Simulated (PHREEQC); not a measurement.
## Metal-bearing waste water (model solution)

Dissolve 14 mmol/kgw MnSO4, 1.3 mmol/kgw CaCl2, 0.054 mmol/kgw NaF and 58 mmol/kgw Na2SO4 at 25 °C. Closed to the air; pH follows from the charge balance.

Model: ion-association model, phreeqc.dat, run in PHREEQC.

Q: Give the saturation index SI = log(IAP/K) of Halite (NaCl), Gypsum (CaSO4:2H2O), Pyrochroite (Mn(OH)2), before anything precipitates. Which could form?

A: Halite -5.40; Gypsum -0.86; Pyrochroite -4.27. All of them are undersaturated. (pH 6.78.)
